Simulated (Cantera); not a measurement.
Source: NASA polynomial tables (part measured, part estimated), evaluated in Cantera. Values are per mole of reaction as written; species without (g) are pure solids or liquids, kept so even where they would boil at 1 bar.

O(g) + PbCl2 ⇌ Cl2(g) + PbO(g), with ΔH° = 180.5 kJ and ΔS° = 165.9 J/K at 300 K.

Q: How far is the shortcut ΔG° ≈ ΔH°(300 K) − T·ΔS°(300 K) from the full temperature-dependent value at 848, 898, 948, 998, 1048, 1098, 1148, 1198, 1248 K?

A: 
| T (K) | shortcut (kJ) | full (kJ) | difference (kJ) | difference in log10 K | condensed phases |
|---|---|---|---|---|---|
| 848 | 39.8 | 53.0 | -13.2 | 0.81 | PbCl2(l) |
| 898 | 31.5 | 48.1 | -16.5 | 0.96 | PbCl2(l) |
| 948 | 23.2 | 43.3 | -20.1 | 1.11 | PbCl2(l) |
| 998 | 14.9 | 38.7 | -23.7 | 1.24 | PbCl2(l) |
| 1048 | 6.6 | 34.2 | -27.6 | 1.37 | PbCl2(l) |
| 1098 | -1.7 | 29.9 | -31.5 | 1.50 | PbCl2(l) |
| 1148 | -10.0 | 25.7 | -35.6 | 1.62 | PbCl2(l) |
| 1198 | -18.2 | 21.6 | -39.8 | 1.74 | PbCl2(l) |
| 1248 | -26.5 | 17.6 | -44.2 | 1.85 | PbCl2(l) |
The shortcut ignores heat capacities and the phase changes listed.
